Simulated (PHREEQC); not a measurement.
Predominance of Ca at 40 °C: total Ca 4e-06 mol/kgw, in an inert sodium salt; pH is set by adding NaOH or an inert acid, and the ionic strength runs from 0.0010 to 0.32 mol/kgw over the map. No CO2 enters from the air. The second axis is log10 of total P in mol/kgw; Ca is present as Ca, under 0.21 atm of O2. Solids allowed: Portlandite, Hydroxyapatite. Others were left out.  Each point names the form that holds most of the Ca.

The numbers come from PHREEQC with the ion-association model, wateq4f.dat.

```
log total P | pH from 1 to 9 in steps of 0.5
  -1.2 | 11111111111222233
 -1.53 | 11111111111122233
 -1.87 | 11111111111122233
  -2.2 | 11111111111112233
 -2.53 | 11111111111111114
 -2.87 | 11111111111111114
  -3.2 | 11111111111111114
 -3.53 | 11111111111111114
 -3.87 | 11111111111111111
  -4.2 | 11111111111111111
 -4.53 | 11111111111111111
 -4.87 | 11111111111111111
  -5.2 | 11111111111111111
```

Key: 1 = Ca+2, 2 = CaHPO4 (aq), 3 = CaPO4-, 4 = Hydroxyapatite (solid).

Phases and species missing from the database can't appear, and slow reactions may keep a real system off this map. H3PO4, which wateq4f.dat lacks, is added to it with the constant of phreeqc.dat. Away from 25 °C the constants follow the database's enthalpies or fits; those with neither stay at their 25 °C values.
